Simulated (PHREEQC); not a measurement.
Part of a PHREEQC output (ion-association model, phreeqc.dat) (species under 1e-09 mol/kgw left out):

```
Initial solution 1.

-----------------------------Solution composition------------------------------

	Elements           Molality       Moles

	B                 1.900e-04   1.900e-04
	F                 4.213e-01   4.213e-01
	N(-3)             1.860e-04   1.860e-04
	Si                9.300e-05   9.300e-05

----------------------------Description of solution----------------------------

                                       pH  =   1.560      Charge balance
                                       pe  =   4.000
    Specific Conductance (µS/cm,  10°C)  = 7075
                        Density (g/cm³)  =   1.00350
                               Volume (L)  =   1.00492
                        Activity of water  =   0.993
                 Ionic strength (mol/kgw)  =   3.176e-02
                       Mass of water (kg)  =   1.000e+00
                 Total alkalinity (eq/kg)  =  -4.211e-01
                       Temperature (°C)  =   9.50
                  Electrical balance (eq)  =  -7.703e-16
 Percent error, 100*(Cat-|An|)/(Cat+|An|)  =  -0.00
                               Iterations  =  12
                                  Total H  = 1.114334e+02
                                  Total O  = 5.550622e+01

----------------------------Distribution of species----------------------------

                                               Log       Log       Log    mole V
   Species          Molality    Activity  Molality  Activity     Gamma  cm³/mol

   H+              3.148e-02   2.753e-02    -1.502    -1.560    -0.058      0.00
   H2O             5.551e+01   9.926e-01     1.744    -0.003     0.000     18.02
B             1.900e-04
   BF4-            1.899e-04   1.614e-04    -3.722    -3.792    -0.071     (0)
   BF3OH-          1.386e-07   1.178e-07    -6.858    -6.929    -0.071     (0)
F             4.213e-01
   HF              3.715e-01   3.742e-01    -0.430    -0.427     0.003     11.60
   HF2-            1.723e-02   1.465e-02    -1.764    -1.834    -0.071     21.16
   F-              1.406e-02   1.187e-02    -1.852    -1.926    -0.074     -1.58
   BF4-            1.899e-04   1.614e-04    -3.722    -3.792    -0.071     (0)
   SiF6-2          9.300e-05   4.940e-05    -4.032    -4.306    -0.275     41.59
   BF3OH-          1.386e-07   1.178e-07    -6.858    -6.929    -0.071     (0)
N(-3)         1.860e-04
   NH4+            1.860e-04   1.556e-04    -3.730    -3.808    -0.077     17.37
Si            9.300e-05
   SiF6-2          9.300e-05   4.940e-05    -4.032    -4.306    -0.275     41.59

------------------------------Saturation indices-------------------------------

  Phase               SI** log IAP   log K(282 K,   1 atm)

  Chalcedony      -13.61    -17.35   -3.74  SiO2
  H2(g)           -11.15    -14.20   -3.05  H2
  H2O(g)           -1.93     -0.00    1.92  H2O
  NH3(g)          -14.13    -11.99    2.14  NH3
  O2(g)           -66.50    -69.26   -2.76  O2
  Quartz          -13.13    -17.35   -4.22  SiO2
  SiO2(a)         -14.51    -17.35   -2.85  SiO2

**For a gas, SI = log10(fugacity). Fugacity = pressure * phi / 1 atm.
  For ideal gases, phi = 1.
```

Q: What share of the F does its main species hold, and what mean charge does dissolved F carry?

A: HF holds 88 % of the F; over all its species the charge per F is -0.08.

No solid was allowed to form. Species that the database lacks are ignored. Away from 25 °C the constants follow the database's enthalpies or fits; those with neither stay at their 25 °C values. SiF6-2 is the database's only silicon fluoride. Real BF4- forms and hydrolyses slowly; the run takes it at equilibrium. Rows of some solids may be left out of the saturation table. The pe isn't typed and stays at its default of 4, so the indices of metals, sulfur and redox gases mean little. The printed conductance leaves out ions that have no diffusion coefficient in the database. Solids whose constants lack an enthalpy keep their 25 °C log K in the table.
